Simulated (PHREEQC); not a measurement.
0.048 g of hydrous ferric oxide (600 m²/g; 0.2 weak and 0.005 strong sites per Fe, Dzombak-Morel constants, diffuse double layer) in 1 kg of water with 0.001 mol/kgw of an inert sodium salt and 1.3e-07 mol/kgw CdCl2 and 1.9e-05 mol/kgw CuSO4, at 25 °C; the pH is set by adding NaOH or the inert anion's acid. Oxygen is held at 0.21 atm. No CO2 enters from the air. Nothing may precipitate in this run.

Equilibrium calculation in PHREEQC: ion-association model, wateq4f.dat.

```csv
pH,Cd sorbed (%),S sorbed (%),Cu sorbed (%),surface charge σ (C/m²),surface potential ψ (mV)
3,0.0,100.0,0.0,0.172,213
3.5,0.0,100.0,0.1,0.116,204
4,0.0,99.8,0.6,0.075,___
5,0.0,95.7,15.7,0.030,142
5.5,0.1,83.7,42.4,0.020,___
6,0.3,___,78.4,0.015,109
6.5,1.6,38.8,94.4,0.012,95
7,9.0,___,97.7,___,___
8,___,0.3,98.0,0.002,28
8.5,98.5,0.0,97.9,0.000,-1
9,99.8,0.0,97.9,-0.002,-30
```

Q: Complete the blanks.

A: 
- 4, surface potential ψ (mV): 186
- 5.5, surface potential ψ (mV): 123
- 6, S sorbed (%): 63.8
- 7, S sorbed (%): 14.5
- 7, surface charge σ (C/m²): 0.008
- 7, surface potential ψ (mV): 79
- 8, Cd sorbed (%): 87.3

The database's constant for dissolved Cu(OH)2 is higher than later reviews accept. The oxide is taken as insoluble; below pH 4 it would dissolve.
